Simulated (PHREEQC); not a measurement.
Make-up at 20 °C: 1.8 mol/kgw H2SO4 and 0.82 mol/kgw MgCl2. Closed to the air; pH follows from the charge balance.

The numbers come from PHREEQC with the Pitzer model, pitzer.dat.

```csv
quantity,before,after
pH,-0.97,-0.88
ionic strength (mol/kgw),5.17,4.70
HSO4- (mol/kgw),1.34,1.58
SO4-2 (mol/kgw),0.456,0.220
```

**Question.** Name the change that produced these shifts.
A. MgCl2 from 0.82 to 0.738 mol/kgw
B. 0.03 mol/kgw CO2 added
C. MgCl2 replaced by SrCl2 at the same molality
D. MgCl2 from 0.82 to 0.082 mol/kgw
E. temperature from 20 to 15 °C

**Answer.** C, MgCl2 replaced by SrCl2 at the same molality

Precipitation was switched off in this run. Some of these states are supersaturated (in Celestite, for instance). In brines, pH and single-ion activities rest on the MacInnes convention.
